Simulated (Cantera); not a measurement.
Standard-state values (1 bar) from the NASA 1993 polynomials, evaluated with Cantera. Values are per mole of reaction as written; species without (g) are pure solids or liquids, kept so even where they would boil at 1 bar.

3 K + 3 H(g) + O₃(g) ⇌ 3 KOH(g), with ΔH° = -1493.8 kJ and ΔS° = -68.3 J/K at 300 K.

**Question.** How far is the shortcut ΔG° ≈ ΔH°(300 K) − T·ΔS°(300 K) from the full temperature-dependent value at 450, 525, 600, 675, 750, 825, 900, 975, 1050 K?

**Answer.** 
| T (K) | shortcut (kJ) | full (kJ) | difference (kJ) | difference in log10 K | condensed phases |
|---|---|---|---|---|---|
| 450 | -1463.0 | -1459.1 | -3.9 | 0.46 | K(l) |
| 525 | -1457.9 | -1450.7 | -7.2 | 0.72 | K(l) |
| 600 | -1452.8 | -1441.8 | -11.0 | 0.96 | K(l) |
| 675 | -1447.7 | -1432.4 | -15.3 | 1.18 | K(l) |
| 750 | -1442.5 | -1422.7 | -19.9 | 1.38 | K(l) |
| 825 | -1437.4 | -1412.6 | -24.8 | 1.57 | K(l) |
| 900 | -1432.3 | -1402.3 | -30.0 | 1.74 | K(l) |
| 975 | -1427.2 | -1391.6 | -35.6 | 1.91 | K(l) |
| 1050 | -1422.1 | -1380.7 | -41.4 | 2.06 | K(l) |
The shortcut ignores heat capacities and the phase changes listed.
